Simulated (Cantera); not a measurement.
What does this Cantera script print?

```python
import numpy as np
import cantera as ct

gas_names = [...]  # 109 gases of nasa_gas.yaml made of C, Cl, H, Si
cond_names = """
    C(gr) C6H6(L) C7H8(L) C8H18(L),n-octa Si(cr) Si(L) SiC(b)
""".split()


# ... load() reads the species with a 1 bar reference pressure and builds the phases ...
atoms = {
    '(CH3)2SiCl2': {'C': 2, 'H': 6, 'Si': 1, 'CL': 2},
    'CH4': {'C': 1, 'H': 4},
    'H2': {'H': 2},
}
top_T = {'C(gr)': 4500, 'SiC(b)': 3050}  # K; cautious upper limits of use, not melting points


# ... equilibrate(T, P, feed) seeds the gas with the atoms and calls Mixture.equilibrate('TP', solver="vcs", rtol=1e-11, max_steps=5000) ...
results = []
feed = {'(CH3)2SiCl2': 1, 'CH4': 2.1, 'H2': 1.4}  # mol
for P in [100, 270, 720, 1900, 5200, 14000, 37000, 100000]:
    for T in [1248, 1348, 1448, 1548, 1648, 1748, 1848, 1948, 2048, 2148, 2248, 2348, 2448, 2548]:
        mix = equilibrate(T, P, feed)
        results.append((T, P, feed, dict(zip(mix.species_names, mix.species_moles))))

for T, P, feed, n in results:
    print(f"{T:7g} {P:10.4g}  " + (" + ".join(c for c in cond_names if n.get(c, 0) > 1e-12) or "gas only"))
```

Output:

```
   1248        100  C(gr) + SiC(b)
   1348        100  C(gr) + SiC(b)
   1448        100  C(gr) + SiC(b)
   1548        100  C(gr) + SiC(b)
   1648        100  C(gr) + SiC(b)
   1748        100  C(gr) + SiC(b)
   1848        100  C(gr) + SiC(b)
   1948        100  C(gr) + SiC(b)
   2048        100  C(gr) + SiC(b)
   2148        100  C(gr) + SiC(b)
   2248        100  C(gr)
   2348        100  C(gr)
   2448        100  C(gr)
   2548        100  C(gr)
   1248        270  C(gr) + SiC(b)
   1348        270  C(gr) + SiC(b)
   1448        270  C(gr) + SiC(b)
   1548        270  C(gr) + SiC(b)
   1648        270  C(gr) + SiC(b)
   1748        270  C(gr) + SiC(b)
   1848        270  C(gr) + SiC(b)
   1948        270  C(gr) + SiC(b)
   2048        270  C(gr) + SiC(b)
   2148        270  C(gr) + SiC(b)
   2248        270  C(gr) + SiC(b)
   2348        270  C(gr)
   2448        270  C(gr)
   2548        270  C(gr)
   1248        720  C(gr) + SiC(b)
   1348        720  C(gr) + SiC(b)
   1448        720  C(gr) + SiC(b)
   1548        720  C(gr) + SiC(b)
   1648        720  C(gr) + SiC(b)
   1748        720  C(gr) + SiC(b)
   1848        720  C(gr) + SiC(b)
   1948        720  C(gr) + SiC(b)
   2048        720  C(gr) + SiC(b)
   2148        720  C(gr) + SiC(b)
   2248        720  C(gr) + SiC(b)
   2348        720  C(gr) + SiC(b)
   2448        720  C(gr)
   2548        720  C(gr)
   1248       1900  C(gr) + SiC(b)
   1348       1900  C(gr) + SiC(b)
   1448       1900  C(gr) + SiC(b)
   1548       1900  C(gr) + SiC(b)
   1648       1900  C(gr) + SiC(b)
   1748       1900  C(gr) + SiC(b)
   1848       1900  C(gr) + SiC(b)
   1948       1900  C(gr) + SiC(b)
   2048       1900  C(gr) + SiC(b)
   2148       1900  C(gr) + SiC(b)
   2248       1900  C(gr) + SiC(b)
   2348       1900  C(gr) + SiC(b)
   2448       1900  C(gr) + SiC(b)
   2548       1900  C(gr)
   1248       5200  C(gr) + SiC(b)
   1348       5200  C(gr) + SiC(b)
   1448       5200  C(gr) + SiC(b)
   1548       5200  C(gr) + SiC(b)
   1648       5200  C(gr) + SiC(b)
   1748       5200  C(gr) + SiC(b)
   1848       5200  C(gr) + SiC(b)
   1948       5200  C(gr) + SiC(b)
   2048       5200  C(gr) + SiC(b)
   2148       5200  C(gr) + SiC(b)
   2248       5200  C(gr) + SiC(b)
   2348       5200  C(gr) + SiC(b)
   2448       5200  C(gr) + SiC(b)
   2548       5200  C(gr) + SiC(b)
   1248    1.4e+04  C(gr) + SiC(b)
   1348    1.4e+04  C(gr) + SiC(b)
   1448    1.4e+04  C(gr) + SiC(b)
   1548    1.4e+04  C(gr) + SiC(b)
   1648    1.4e+04  C(gr) + SiC(b)
   1748    1.4e+04  C(gr) + SiC(b)
   1848    1.4e+04  C(gr) + SiC(b)
   1948    1.4e+04  C(gr) + SiC(b)
   2048    1.4e+04  C(gr) + SiC(b)
   2148    1.4e+04  C(gr) + SiC(b)
   2248    1.4e+04  C(gr) + SiC(b)
   2348    1.4e+04  C(gr) + SiC(b)
   2448    1.4e+04  C(gr) + SiC(b)
   2548    1.4e+04  C(gr) + SiC(b)
   1248    3.7e+04  C(gr) + SiC(b)
   1348    3.7e+04  C(gr) + SiC(b)
   1448    3.7e+04  C(gr) + SiC(b)
   1548    3.7e+04  C(gr) + SiC(b)
   1648    3.7e+04  C(gr) + SiC(b)
   1748    3.7e+04  C(gr) + SiC(b)
   1848    3.7e+04  C(gr) + SiC(b)
   1948    3.7e+04  C(gr) + SiC(b)
   2048    3.7e+04  C(gr) + SiC(b)
   2148    3.7e+04  C(gr) + SiC(b)
   2248    3.7e+04  C(gr) + SiC(b)
   2348    3.7e+04  C(gr) + SiC(b)
   2448    3.7e+04  C(gr) + SiC(b)
   2548    3.7e+04  C(gr) + SiC(b)
   1248      1e+05  C(gr) + SiC(b)
   1348      1e+05  C(gr) + SiC(b)
   1448      1e+05  C(gr) + SiC(b)
   1548      1e+05  C(gr) + SiC(b)
   1648      1e+05  C(gr) + SiC(b)
   1748      1e+05  C(gr) + SiC(b)
   1848      1e+05  C(gr) + SiC(b)
   1948      1e+05  C(gr) + SiC(b)
   2048      1e+05  C(gr) + SiC(b)
   2148      1e+05  C(gr) + SiC(b)
   2248      1e+05  C(gr) + SiC(b)
   2348      1e+05  C(gr) + SiC(b)
   2448      1e+05  C(gr) + SiC(b)
   2548      1e+05  C(gr) + SiC(b)
```

Cantera equilibrium calculation (NASA polynomials, part measured and part estimated; ideal gas, pure solids and liquids). The feed counts by its element totals alone. The tables' values for SiCl3 are old estimates.
